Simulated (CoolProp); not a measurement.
The fluid at 268.71 K and 1.2 MPa flows at 4.2 m/s in a round tube of 4.6 mm bore and 15 µm roughness, fully developed (64/Re and Nu = 3.66 if laminar; Colebrook and Gnielinski if turbulent). The same conditions are run with several fluids, on thermodynamics alone (safety and materials aside).

Model: reference Helmholtz-energy equation of state of each fluid (propane: Lemmon 2009; ethylbenzene: Zhou 2012; R143a: Lemmon and Jacobsen 2000; n-nonane: Lemmon 2006; R1234yf: Lemmon 2022), in CoolProp.

Rank propane, ethylbenzene, R143a, n-nonane, R1234yf by Reynolds number, highest first.

R143a (135000), R1234yf (108000), propane (77900), ethylbenzene (19300), n-nonane (13900)

```tsv
fluid	Darcy friction factor	pressure drop (Pa/m)	heat-transfer coefficient (W/(m² K))	mass flow (kg/h)
propane	0.0284	29100	10700	135
ethylbenzene	0.0320	54600	5660	223
R143a	0.0277	55400	13200	262
n-nonane	0.0336	47500	4720	185
R1234yf	0.0279	64000	10800	300
```

Transport values come from each fluid's own correlations; those of ethylbenzene, R143a, R1234yf are estimates that may be off by 10 % or more.
